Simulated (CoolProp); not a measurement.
A single-stage vapour-compression cycle with the fluid: evaporating at 294.15 K (dew point), condensing at 338.15 K (bubble point), superheat 0 K, subcooling 5 K, compressor efficiency 0.9, no pressure losses. The same conditions are run with several fluids, on thermodynamics alone (safety and materials aside).

Computed with CoolProp (reference Helmholtz-energy equation of state of each fluid (R1224YDZ: Akasaka 2023; R142b: Lemmon 2006; n-pentane: Thol 2019; R1234yf: Lemmon 2022; R1132(E): Akasaka 2024; c-C4F8 (RC318): Platzer 1990)). The equations of Platzer and Polt are older, rougher fits.

```json
[
 {"fluid": "R1224YDZ", "cooling COP": "5.03", "pressure ratio": "3.94", "discharge temperature (K)": "338.1", "refrigerating effect (kJ/kg)": "120", "volumetric capacity (kJ/m³)": "988"},
 {"fluid": "R142b", "cooling COP": "5.03", "pressure ratio": "3.31", "discharge temperature (K)": "341.4", "refrigerating effect (kJ/kg)": "152", "volumetric capacity (kJ/m³)": "2030"},
 {"fluid": "n-pentane", "cooling COP": "5.16", "pressure ratio": "4.21", "discharge temperature (K)": "338.2", "refrigerating effect (kJ/kg)": "276", "volumetric capacity (kJ/m³)": "493"},
 {"fluid": "R1234yf", "cooling COP": "4.32", "pressure ratio": "3.01", "discharge temperature (K)": "338.2", "refrigerating effect (kJ/kg)": "91.2", "volumetric capacity (kJ/m³)": "3080"},
 {"fluid": "R1132(E)", "cooling COP": "4.07", "pressure ratio": "2.79", "discharge temperature (K)": "356.9", "refrigerating effect (kJ/kg)": "140", "volumetric capacity (kJ/m³)": "7010"},
 {"fluid": "c-C4F8 (RC318)", "cooling COP": "4.29", "pressure ratio": "3.46", "discharge temperature (K)": "338.1", "refrigerating effect (kJ/kg)": "60.9", "volumetric capacity (kJ/m³)": "1500"}
]
```

The compression ends wet for: R1224YDZ; n-pentane; R1234yf; c-C4F8 (RC318).
